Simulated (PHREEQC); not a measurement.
Make-up at 15 °C: 6.1 mmol/kgw Na2S, 53 mmol/kgw NaHCO3 and 0.87 mmol/kgw ZnCl2. Closed to the air; pH follows from the charge balance.

The numbers come from PHREEQC with the ion-association model, phreeqc.dat.

**Question.** Give the saturation index SI = log(IAP/K) of Halite (NaCl), Sphalerite (ZnS), before anything precipitates. Which could form?

**Answer.** Halite -5.71; Sphalerite +5.45. Supersaturated: Sphalerite. (pH 9.18.)
